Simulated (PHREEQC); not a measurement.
Part of a PHREEQC output (ion-association model, phreeqc.dat) (species under 1e-09 mol/kgw left out):

```
Initial solution 1.

-----------------------------Solution composition------------------------------

	Elements           Molality       Moles

	Mn(2)             2.500e-02   2.500e-02
	Na                1.040e-03   1.040e-03
	S(6)              4.152e-02   4.152e-02
	Zn                1.600e-02   1.600e-02

----------------------------Description of solution----------------------------

                                       pH  =   5.828      Charge balance
                                       pe  =   4.000
    Specific Conductance (µS/cm,  26°C)  = 4470
                        Density (g/cm³)  =   1.00298
                               Volume (L)  =   1.00344
                        Activity of water  =   0.999
                 Ionic strength (mol/kgw)  =   9.672e-02
                       Mass of water (kg)  =   1.000e+00
                 Total alkalinity (eq/kg)  =   2.730e-17
                       Temperature (°C)  =  26.00
                  Electrical balance (eq)  =   2.754e-13
 Percent error, 100*(Cat-|An|)/(Cat+|An|)  =   0.00
                               Iterations  =  12
                                  Total H  = 1.110124e+02
                                  Total O  = 5.567230e+01

----------------------------Distribution of species----------------------------

                                               Log       Log       Log    mole V
   Species          Molality    Activity  Molality  Activity     Gamma  cm³/mol

   H+              1.796e-06   1.484e-06    -5.746    -5.828    -0.083      0.00
   OH-             9.620e-09   7.348e-09    -8.017    -8.134    -0.117     -3.70
   H2O             5.551e+01   9.989e-01     1.744    -0.000     0.000     18.07
Mn(2)         2.500e-02
   Mn+2            1.542e-02   6.225e-03    -1.812    -2.206    -0.394    -18.17
   MnSO4           9.579e-03   9.795e-03    -2.019    -2.009     0.010     22.11
   MnOH+           1.488e-07   1.168e-07    -6.827    -6.933    -0.105     (0)
Na            1.040e-03
   Na+             9.965e-04   7.840e-04    -3.002    -3.106    -0.104     -1.05
   NaSO4-          4.345e-05   3.433e-05    -4.362    -4.464    -0.102     16.24
S(6)          4.152e-02
   SO4-2           2.307e-02   8.681e-03    -1.637    -2.061    -0.424     15.70
   MnSO4           9.579e-03   9.795e-03    -2.019    -2.009     0.010     22.11
   ZnSO4           6.388e-03   6.532e-03    -2.195    -2.185     0.010     21.56
   Zn(SO4)2-2      1.218e-03   4.574e-04    -2.914    -3.340    -0.425    -10.55
   NaSO4-          4.345e-05   3.433e-05    -4.362    -4.464    -0.102     16.24
   HSO4-           1.636e-06   1.281e-06    -5.786    -5.893    -0.106     40.60
Zn            1.600e-02
   Zn+2            8.390e-03   3.185e-03    -2.076    -2.497    -0.421    -24.75
   ZnSO4           6.388e-03   6.532e-03    -2.195    -2.185     0.010     21.56
   Zn(SO4)2-2      1.218e-03   4.574e-04    -2.914    -3.340    -0.425    -10.55
   ZnOH+           3.238e-06   2.535e-06    -5.490    -5.596    -0.106     (0)
   Zn(OH)2         1.776e-08   1.816e-08    -7.751    -7.741     0.010     (0)

------------------------------Saturation indices-------------------------------

  Phase               SI** log IAP   log K(299 K,   1 atm)

  H2(g)           -19.71    -22.81   -3.10  H2
  H2O(g)           -1.48     -0.00    1.48  H2O
  Hausmannite     -12.78     48.01   60.78  Mn3O4
  Manganite        -6.06     19.28   25.34  MnOOH
  O2(g)           -43.54    -46.44   -2.90  O2
  Pyrochroite      -5.75      9.45   15.20  Mn(OH)2
  Pyrolusite      -12.11     29.11   41.22  MnO2:H2O
  Zn(OH)2(e)       -2.34      9.16   11.50  Zn(OH)2

**For a gas, SI = log10(fugacity). Fugacity = pressure * phi / 1 atm.
  For ideal gases, phi = 1.
```

What share of the Zn does its main species hold, and what mean charge does dissolved Zn carry?

Zn+2 holds 52 % of the Zn; over all its species the charge per Zn is 0.90.

This is a speciation only: nothing precipitates in the calculation. Rows of some solids may be left out of the saturation table. The pe isn't typed and stays at its default of 4, so the indices of metals, sulfur and redox gases mean little. The printed conductance leaves out ions that have no diffusion coefficient in the database.
